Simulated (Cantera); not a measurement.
A perfectly stirred reactor is fed with 1.46 % C₂H₄, 0.927 % O₂, 97.6 % N₂, equivalence ratio 4.7, at 0.977 atm; it is held at 1475 K, and followed from long to short residence time.

Model: GRI-Mech 3.0 (53 species, 325 reactions), integrated in Cantera. GRI-Mech 3.0 was tuned for natural gas; its chemistry of ethylene as a main component is partial and can be far from experiment. GRI-Mech 3.0 stops at C3 and has no aromatics, soot or wall deposition, so with more carbon than oxygen in the feed, carbon stays in small species such as C2H2 where larger ones or solid carbon would form.

x: mole fraction; the columns are a selection and need not sum to one.

```
τ (s)      x C₂H₄      x O₂   x C₂H₂    x HO₂     x N₂O
-------  --------  --------  -------  -------  --------
2.2      0.000112  0.000114  0.00856  1.21e-8  1.38e-10
0.92     0.000159  0.000177  0.00870  2.26e-8  2.15e-10
0.38     0.000230  0.000268  0.00877  4.06e-8  3.17e-10
0.15     0.000345  0.000405  0.00876  7.26e-8  4.58e-10
0.064           …         …  0.00867        …  6.37e-10
0.026    0.000769  0.000845  0.00847  2.09e-7  8.99e-10
0.011           …         …  0.00814        …         …
0.0044    0.00185   0.00172  0.00759  6.73e-7   1.62e-9
0.0018    0.00292   0.00243  0.00677  1.33e-6   1.98e-9
0.00075   0.00448   0.00337  0.00565  2.76e-6   2.17e-9
0.00031   0.00654   0.00459  0.00427  5.75e-6   2.11e-9
```

Question: What belongs in the gaps?

Answer: 
- 0.064, x C₂H₄: 0.000506
- 0.064, x O₂: 0.000582
- 0.064, x HO₂: 1.21e-7
- 0.011, x C₂H₄: 0.00117
- 0.011, x O₂: 0.00120
- 0.011, x HO₂: 3.59e-7
- 0.011, x N₂O: 1.23e-9
